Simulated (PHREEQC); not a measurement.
Consider water at 34 °C with 62 mmol/kgw MgCl2, 21 mmol/kgw FeCl2, 4.1 mmol/kgw Cs2SO4 and 0.12 mmol/kgw K3PO4. Closed to the air; pH follows from the charge balance.

The numbers come from PHREEQC with the ion-association model, wateq4f.dat.

Problem. Give the saturation index SI = log(IAP/K) of Epsomite (MgSO4:7H2O), Brucite (Mg(OH)2), Melanterite (FeSO4:7H2O), before anything precipitates. Which could form?

Solution. Epsomite -3.05; Brucite -3.19; Melanterite -3.54. All of them are undersaturated. (pH 7.39.)

H3PO4, which wateq4f.dat lacks, is added to it with the constant of phreeqc.dat.

A positive SI says that a solid can form, not how fast.
